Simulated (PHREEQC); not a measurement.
Part of a PHREEQC output (ion-association model, wateq4f.dat) (species under 1e-09 mol/kgw left out):

```
Initial solution 1.

-----------------------------Solution composition------------------------------

	Elements           Molality       Moles

	B                 5.000e-02   5.000e-02
	Cl                9.100e-05   9.100e-05
	Cu(2)             1.400e-02   1.400e-02
	F                 2.000e-01   2.000e-01
	N(5)              2.800e-02   2.800e-02
	Na                9.100e-05   9.100e-05

----------------------------Description of solution----------------------------

                                       pH  =   1.432      Charge balance
                                       pe  =   4.000
                        Activity of water  =   0.997
                 Ionic strength (mol/kgw)  =   8.719e-02
                       Mass of water (kg)  =   1.000e+00
                 Total alkalinity (eq/kg)  =  -2.000e-01
                       Temperature (°C)  =  69.00
                  Electrical balance (eq)  =  -1.104e-12
 Percent error, 100*(Cat-|An|)/(Cat+|An|)  =  -0.00
                               Iterations  =  10
                                  Total H  = 1.110984e+02
                                  Total O  = 5.560822e+01

----------------------------Distribution of species----------------------------

                                               Log       Log       Log    mole V
   Species          Molality    Activity  Molality  Activity     Gamma  cm³/mol

   H+              4.518e-02   3.699e-02    -1.345    -1.432    -0.087      0.00
   H2O             5.551e+01   9.973e-01     1.744    -0.001     0.000     18.42
B             5.000e-02
   BF4-            4.270e-02   3.153e-02    -1.370    -1.501    -0.132     (0)
   H3BO3           5.109e-03   5.213e-03    -2.292    -2.283     0.009     (0)
   BF3OH-          1.703e-03   1.257e-03    -2.769    -2.901    -0.132     (0)
   BF2(OH)2-       4.836e-04   3.571e-04    -3.315    -3.447    -0.132     (0)
   BF(OH)3-        7.331e-07   5.413e-07    -6.135    -6.267    -0.132     (0)
Cl            9.100e-05
   Cl-             8.315e-05   6.297e-05    -4.080    -4.201    -0.121     (0)
   CuCl+           7.850e-06   5.987e-06    -5.105    -5.223    -0.118     (0)
Cu(2)         1.400e-02
   Cu+2            1.396e-02   5.404e-03    -1.855    -2.267    -0.412     (0)
   CuF+            3.160e-05   2.440e-05    -4.500    -4.613    -0.112     (0)
   CuCl+           7.850e-06   5.987e-06    -5.105    -5.223    -0.118     (0)
   CuOH+           1.910e-09   1.457e-09    -8.719    -8.837    -0.118     (0)
F             2.000e-01
   BF4-            4.270e-02   3.153e-02    -1.370    -1.501    -0.132     (0)
   HF              2.232e-02   2.277e-02    -1.651    -1.643     0.009     (0)
   BF3OH-          1.703e-03   1.257e-03    -2.769    -2.901    -0.132     (0)
   BF2(OH)2-       4.836e-04   3.571e-04    -3.315    -3.447    -0.132     (0)
   H2F2            2.395e-04   2.444e-04    -3.621    -3.612     0.009     (0)
   F-              2.312e-04   1.746e-04    -3.636    -3.758    -0.122     (0)
   CuF+            3.160e-05   2.440e-05    -4.500    -4.613    -0.112     (0)
   HF2-            2.306e-05   1.741e-05    -4.637    -4.759    -0.122     (0)
   BF(OH)3-        7.331e-07   5.413e-07    -6.135    -6.267    -0.132     (0)
   NaF             6.936e-09   7.077e-09    -8.159    -8.150     0.009     (0)
N(5)          2.800e-02
   NO3-            2.800e-02   2.092e-02    -1.553    -1.680    -0.127     (0)
Na            9.100e-05
   Na+             9.099e-05   7.045e-05    -4.041    -4.152    -0.111     (0)
   NaF             6.936e-09   7.077e-09    -8.159    -8.150     0.009     (0)

------------------------------Saturation indices-------------------------------

  Phase               SI** log IAP   log K(342 K,   1 atm)

  Atacamite       -10.02     -4.44    5.58  Cu2(OH)3Cl
  Cu(OH)2          -6.61      0.59    7.20  Cu(OH)2
  Cu2(OH)3NO3      -9.53     -1.92    7.60  Cu2(OH)3NO3
  CuF2             -7.91     -9.78   -1.88  CuF2
  CuF2:2H2O        -4.89     -9.79   -4.89  CuF2:2H2O
  H2(g)           -10.86    -14.18   -3.32  H2
  H2O(g)           -0.52     -0.00    0.52  H2O
  Halite          -10.02     -8.35    1.67  NaCl
  Melanothallite  -13.24    -10.67    2.57  CuCl2
  O2(g)           -48.56    -51.65   -3.09  O2
  Tenorite         -5.59      0.60    6.18  CuO

**For a gas, SI = log10(fugacity). Fugacity = pressure * phi / 1 atm.
  For ideal gases, phi = 1.
```

Question: What share of the Cl does its main species hold, and what mean charge does dissolved Cl carry?

Answer: Cl- holds 91 % of the Cl; over all its species the charge per Cl is -0.83.

This is a speciation only: nothing precipitates in the calculation. Species that the database lacks are ignored. At this temperature some constants are extrapolated from 25 °C, and those without enthalpy data are left unchanged. Real BF4- forms and hydrolyses slowly; the run takes it at equilibrium. Rows of some solids may be left out of the saturation table. The pe isn't typed and stays at its default of 4, so the indices of metals, sulfur and redox gases mean little. Solids whose constants lack an enthalpy keep their 25 °C log K in the table.
